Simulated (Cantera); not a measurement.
A freely propagating, adiabatic, planar premixed flame of 5.31 % C₂H₆, 19.9 % O₂, 74.8 % N₂, equivalence ratio 0.93, unburnt at 625 K and 750 Torr; mixture-averaged transport, grid criteria slope 0.08 and curve 0.16, no radiation.

Detailed kinetics in Cantera: GRI-Mech 3.0 (53 species, 325 reactions). Burning velocities carry a grid error of a few per cent, more on coarse grids.

Q: Predict: laminar burning velocity; thermal thickness; peak x(HCO); peak x(H₂O₂).

A: 
* **laminar burning velocity**: 146 cm/s
* **thermal thickness**: 0.292 mm
* **peak x(HCO)**: 9.62e-5
* **peak x(H₂O₂)**: 6.90e-5
